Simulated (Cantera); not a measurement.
Cantera with NASA thermochemical tables; ideal gases at 1 bar, condensed phases pure. Values are per mole of reaction as written; species without (g) are pure solids or liquids, kept so even where they would boil at 1 bar.

Task: Between 300 and 1323 K, where is each reaction favourable under standard conditions?
- H2S(g) + 2 K(g) = K2S + 2 H(g)
- H2S(g) + 2 K = H2(g) + K2S
- 2 K2S = S2(g) + 4 K(g)

Result: 
- H2S(g) + 2 K(g) = K2S + 2 H(g): ΔG° is -44 kJ at 300 K and 96 kJ at 1323 K; it changes sign between 523 and 623 K. ΔH° is -18 kJ and ΔS° -86 J/K at 1323 K.
- H2S(g) + 2 K = H2(g) + K2S: ΔG° is -329 kJ at 300 K and -240 kJ at 1323 K; it stays negative (K > 1). ΔH° is -314 kJ and ΔS° -56 J/K at 1323 K.
- 2 K2S = S2(g) + 4 K(g): ΔG° is 1046 kJ at 300 K and 445 kJ at 1323 K; it stays positive (K < 1). ΔH° is 1113 kJ and ΔS° 505 J/K at 1323 K.
